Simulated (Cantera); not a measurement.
Cantera run:

```python
import numpy as np
import cantera as ct

gas_names = """
    N2O NO
""".split()
cond_names = """
    Nb2O5(s) Nb2O5(L) NbO(s) NbO(L)
""".split()


# ... load() reads the species with a 1 bar reference pressure and builds the phases ...
species = {s.name: s for s in load("nasa_gas.yaml", gas_names) + load("nasa_condensed.yaml", cond_names)}
# Each term lists the table entries of one substance; the one whose range holds T is used.
reactions = {
    'Nb2O5 + 3 N2O(g) = 6 NO(g) + 2 NbO':
        [(-1, ['Nb2O5(s)', 'Nb2O5(L)']), (-3, ['N2O']), (6, ['NO']), (2, ['NbO(s)', 'NbO(L)'])],
}


def pick(names, T):
    return next(species[n] for n in names if species[n].thermo.min_temp <= T <= species[n].thermo.max_temp)


results = []
for label, terms in reactions.items():
    print(label)
    print("     T/K   dH/kJ  dS/(J/K)   dG/kJ   log10 K")
    for T in [1000, 1200, 1400, 1600, 1800, 2000, 2200]:
        used = [(nu, pick(names, T)) for nu, names in terms]
        dH = sum(nu * s.thermo.h(T) for nu, s in used) / 1e6
        dS = sum(nu * s.thermo.s(T) for nu, s in used) / 1e3
        dG = dH - T * dS / 1e3
        logK = -dG * 1e6 / (ct.gas_constant * T * np.log(10))
        results.append((label, T, dH, dS, dG, logK, [s.name for _, s in used]))
        print(f"{T:8g} {dH:8.1f} {dS:8.1f} {dG:8.1f} {logK:8.2f}")
```

It prints:

```
Nb2O5 + 3 N2O(g) = 6 NO(g) + 2 NbO
     T/K   dH/kJ  dS/(J/K)   dG/kJ   log10 K
    1000   1347.7    538.3    809.4   -42.28
    1200   1340.8    532.1    702.4   -30.57
    1400   1334.1    526.9    596.5   -22.25
    1600   1327.7    522.6    491.6   -16.05
    1800   1216.5    460.1    388.3   -11.27
    2000   1199.3    451.1    297.2    -7.76
    2200   1182.8    443.2    207.8    -4.93
```

Cantera with NASA thermochemical tables; ideal gases at 1 bar, condensed phases pure. NbO: taken at fixed stoichiometry. Condensed species are held in their standard states even where they would react or evaporate.
